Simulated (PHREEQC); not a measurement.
PHREEQC input (ion-association model, wateq4f.dat):

```
SOLUTION_MASTER_SPECIES
  An  An-  0  An  62.0  # stands for a non-complexing anion
SOLUTION_SPECIES
  An- = An-
    -log_k 0
    -gamma 3.0 0
PHASES
  Fix_H+
    H+ = H+
    -log_k 0
SOLUTION 1
  temp 25
  units mmol/kgw
  pH 7 charge
  Cl 2.2
  Cd 1.1
  Na 1
  An 1
END
SELECTED_OUTPUT 1
  -reset false
  -pH true
  -pe true
  -ionic_strength true
  -water true
  -totals Cd Cl Na
  -molalities Hfo_wOH Hfo_wOH2+ Hfo_wO- Hfo_sOH Hfo_sOH2+ Hfo_sO- Hfo_sOCd+ Hfo_wOCd+
  -saturation_indices Cd(OH)2 CdOHCl Halite
USER_PUNCH 1
  -headings sigma psi
  10 PUNCH EDL("sigma", "Hfo"), EDL("psi", "Hfo")
PRINT
  -reset false
USE solution 1
SURFACE 1
  Hfo_wOH 0.000561798 600 0.25
  Hfo_sOH 1.40449e-05
EQUILIBRIUM_PHASES 1
  Fix_H+ -4 HAn 10
    -force_equality true
  O2(g) -0.68 10
END
# ... the last block is repeated for the other 16 points of pH, with NaOH or the acid as the point needs
```

Selected output (columns that matter, 14 of 17 rows; pH added in front):

```
pH	mu	Cd	Na	m_Hfo_wOH	m_Hfo_wOH2+	m_Hfo_wO-	m_Hfo_sOH	m_Hfo_sOH2+	m_Hfo_sO-	si_Cd(OH)2	si_CdOHCl	si_Halite	sigma	psi
4	0.0042547	0.0010999	0.001	0.00028494	0.00026997	6.8896e-06	7.0862e-06	6.7139e-06	1.7134e-07	-8.7914	-5.3792	-7.3301	0.17349	0.19601
4.5	0.0041406	0.0010995	0.001	0.00034754	0.00020045	1.3804e-05	8.3616e-06	4.8227e-06	3.3211e-07	-7.7903	-4.8778	-7.3295	0.1233	0.17918
5	0.0040795	0.0010968	0.001	0.00038947	0.00014893	2.3333e-05	7.5468e-06	2.8858e-06	4.5212e-07	-6.7906	-4.3779	-7.329	0.084437	0.16016
6	0.003993	0.0010828	0.001	0.0004239	8.6297e-05	4.7701e-05	6.0087e-07	1.2232e-07	6.7615e-08	-4.7952	-3.3819	-7.3281	0.035897	0.1172
6.5	0.0039622	0.0010595	0.0010447	0.00041079	6.0136e-05	6.4284e-05	8.9706e-08	1.3132e-08	1.4038e-08	-3.8045	-2.8905	-7.3084	0.023395	0.096098
7	0.0039112	0.00098802	0.0011963	0.00033309	2.3755e-05	0.000107	1.987e-08	1.4171e-09	6.3826e-09	-2.8348	-2.4188	-7.2474	0.018481	0.084996
7.5	0.0038446	0.0009011	0.0013744	0.000195	4.9214e-06	0.00017701	6.1708e-09	1.5574e-10	5.6013e-09	-1.8753	-1.957	-7.1845	0.017242	0.082106
8.5	0.0037548	0.00081464	0.0015764	3.0541e-05	8.2233e-08	0.00025986	6.5878e-10	1.7738e-12	5.6051e-09	0.0683	-1.0123	-7.1237	0.01645	0.080443
9	0.0036928	0.00080489	0.00166	1.0445e-05	9.2476e-09	0.00027028	2.175e-10	1.9256e-13	5.6279e-09	1.0327	-0.5509	-7.1039	0.015969	0.07944
9.5	0.00356	0.00080241	0.0018432	3.7143e-06	1.1513e-09	0.00027453	7.6665e-11	2.3762e-14	5.6664e-09	1.9414	-0.1494	-7.0652	0.014826	0.076827
10	0.0033796	0.00080318	0.0022503	1.5493e-06	1.9817e-10	0.00027747	3.2064e-11	4.1014e-15	5.7426e-09	2.7043	0.1055	-6.9859	0.012441	0.069987
11	0.004193	0.00080826	0.0040216	6.5305e-07	3.4468e-11	0.00028345	1.3763e-11	7.2642e-16	5.9736e-09	3.456	-0.1226	-6.7164	0.0053245	0.033573
11.5	0.006644	0.00081136	0.006591	5.8962e-07	2.7787e-11	0.00028662	1.2566e-11	5.9222e-16	6.1086e-09	3.5446	-0.5285	-6.5033	0.001289	0.0069053
12	0.01462	0.00081725	0.014608	5.877e-07	2.7052e-11	0.0002925	1.28e-11	5.8916e-16	6.3704e-09	3.5466	-1.037	-6.1834	-0.0062812	-0.022067
```

Along this series the solution becomes supersaturated in solids that the run did not let form, among them Cd(OH)2, CdOHCl.
